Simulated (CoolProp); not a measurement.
The fluid at 370.86 K and 0.451 MPa is compressed adiabatically to 1.23 MPa with isentropic efficiency 1. The same conditions are run with several fluids, on thermodynamics alone (safety and materials aside).

The numbers come from the reference Helmholtz-energy equation of state of each fluid (R1234yf: Lemmon 2022; R1336mzz(E): Akasaka 2023; R125: Lemmon 2005) in CoolProp.

```
fluid        work (kJ/kg)  final temperature (K)  final density (kg/m³)
-----------  ------------  ---------------------  ---------------------
R1234yf               ___                  401.8                    ___
R1336mzz(E)           ___                  399.6                    ___
R125                  ___                    ___                    ___
```

Problem. What belongs in the gaps?

Solution. 
- R1234yf, work (kJ/kg): 26.3
- R1234yf, final density (kg/m³): 46.6
- R1336mzz(E), work (kJ/kg): 17.0
- R1336mzz(E), final density (kg/m³): 74.7
- R125, work (kJ/kg): 25.6
- R125, final temperature (K): 402.9
- R125, final density (kg/m³): 47.1
